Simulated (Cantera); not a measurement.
A closed system holds: 1 mol Ti(NMe2)4, a varied amount of O2, 0.13 mol CH4, at 0.133 bar.

Cantera equilibrium calculation (NASA polynomials, part measured and part estimated; ideal gas, pure solids and liquids). Candidate condensed phases: C, C6H6, C7H8, C8H18, H2O, Ti, TiC, TiN, TiO, TiO2, Ti2O3, Ti3O5, Ti4O7; 139 gas species. The feed counts by its element totals alone. Mutual solubility and eutectic melting of coexisting phases are not modelled. TiN, TiC: taken at fixed stoichiometry. Condensed phases not in the tables: Magnéli phases beyond Ti4O7, solid solutions among these carbides, nitrides and lower oxides. Rates play no part.

### Question
What condenses at these points (T in K, n(O2) in mol): (1498, 0.37); (1998, 0.9); (1898, 0.37); (1398, 5.3); (1298, 3.4); (1198, 2.2); (1598, 3.4); (1198, 0.9)?

### Answer
```
T (K)  n(O2) in mol  condensed phases  Ti condensed (%)
-----  ------------  ----------------  ----------------
1498           0.37           C + TiN             100.0
1998            0.9           C + TiC             100.0
1898           0.37           C + TiC             100.0
1398            5.3              TiO2             100.0
1298            3.4   C + TiN + Ti3O5             100.0
1198            2.2         C + Ti4O7             100.0
1598            3.4           C + TiC             100.0
1198            0.9   C + TiN + Ti4O7             100.0
```
